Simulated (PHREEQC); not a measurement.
PHREEQC input (ion-association model, wateq4f.dat):

```
SOLUTION 1
  temp 25
  units mol/kgw
  pH 7 charge
  S(-2) 0.032
  N(-3) 0.032
  Cl 0.037
  Na 0.082
  As(3) 0.045
END
```

Output (species under 1e-12 mol/kgw left out):

```
Initial solution 1.

-----------------------------Solution composition------------------------------

	Elements           Molality       Moles

	As(3)             4.500e-02   4.500e-02
	Cl                3.700e-02   3.700e-02
	N(-3)             3.200e-02   3.200e-02
	Na                8.200e-02   8.200e-02
	S(-2)             3.200e-02   3.200e-02

----------------------------Description of solution----------------------------

                                       pH  =  10.713      Charge balance
                                       pe  =   4.000
                        Activity of water  =   0.997
                 Ionic strength (mol/kgw)  =   8.334e-02
                       Mass of water (kg)  =   1.000e+00
                 Total alkalinity (eq/kg)  =   7.700e-02
                       Temperature (°C)  =  25.00
                  Electrical balance (eq)  =  -1.922e-13
 Percent error, 100*(Cat-|An|)/(Cat+|An|)  =  -0.00
                               Iterations  =  11
                                  Total H  = 1.112023e+02
                                  Total O  = 5.561113e+01

----------------------------Distribution of species----------------------------

                                               Log       Log       Log    mole V
   Species          Molality    Activity  Molality  Activity     Gamma  cm³/mol

   OH-             6.644e-04   5.151e-04    -3.178    -3.288    -0.111     (0)
   H+              2.326e-11   1.937e-11   -10.633   -10.713    -0.079      0.00
   H2O             5.551e+01   9.966e-01     1.744    -0.001     0.000     18.07
As(3)         4.500e-02
   H2AsO3-         2.900e-02   2.296e-02    -1.538    -1.639    -0.102     (0)
   AsS(OH)(HS)-    1.538e-02   1.222e-02    -1.813    -1.913    -0.100     (0)
   H3AsO3          6.161e-04   6.281e-04    -3.210    -3.202     0.008     (0)
   HAsO3-2         6.023e-06   2.365e-06    -5.220    -5.626    -0.406     (0)
   As3S4(HS)2-     1.378e-09   1.095e-09    -8.861    -8.961    -0.100     (0)
   AsO3-3          1.996e-10   2.436e-11    -9.700   -10.613    -0.914     (0)
Cl            3.700e-02
   Cl-             3.700e-02   2.877e-02    -1.432    -1.541    -0.109     (0)
N(-3)         3.200e-02
   NH3             3.068e-02   3.068e-02    -1.513    -1.513     0.000     (0)
   NH4+            1.317e-03   1.043e-03    -2.880    -2.982    -0.102     (0)
Na            8.200e-02
   Na+             8.200e-02   6.506e-02    -1.086    -1.187    -0.100     (0)
S(-2)         3.200e-02
   AsS(OH)(HS)-    1.538e-02   1.222e-02    -1.813    -1.913    -0.100     (0)
   HS-             1.233e-03   9.560e-04    -2.909    -3.020    -0.111     (0)
   S-2             1.496e-05   5.962e-06    -4.825    -5.225    -0.400     (0)
   H2S             1.588e-07   1.619e-07    -6.799    -6.791     0.008     (0)
   As3S4(HS)2-     1.378e-09   1.095e-09    -8.861    -8.961    -0.100     (0)

------------------------------Saturation indices-------------------------------

  Phase               SI** log IAP   log K(298 K,   1 atm)

  Arsenolite       -5.02     -6.40   -1.38  As2O3
  As2S3(am)        -2.69    -47.59  -44.90  As2S3
  As_native       -34.80    -47.34  -12.53  As
  Claudetite       -5.06     -6.40   -1.34  As2O3
  H2(g)           -29.43    -32.58   -3.15  H2
  H2O(g)           -1.51     -0.00    1.51  H2O
  H2S(g)           -5.79     -6.79   -1.00  H2S
  Halite           -4.31     -2.73    1.58  NaCl
  NH3(g)           -3.28     -1.51    1.77  NH3
  O2(g)           -24.34    -27.23   -2.89  O2
  Orpiment         -1.29    -47.59  -46.30  As2S3
  Realgar         -11.70    -31.64  -19.94  AsS
  Sulfur           17.80      2.78  -15.03  S

**For a gas, SI = log10(fugacity). Fugacity = pressure * phi / 1 atm.
  For ideal gases, phi = 1.
```

No solid was allowed to form. Complexes and solids missing from the database can't appear. The polysulfide entries of wateq4f.dat were taken out for this run. Rows of some solids may be left out of the saturation table. The pe isn't typed and stays at its default of 4, so the indices of metals, sulfur and redox gases mean little.
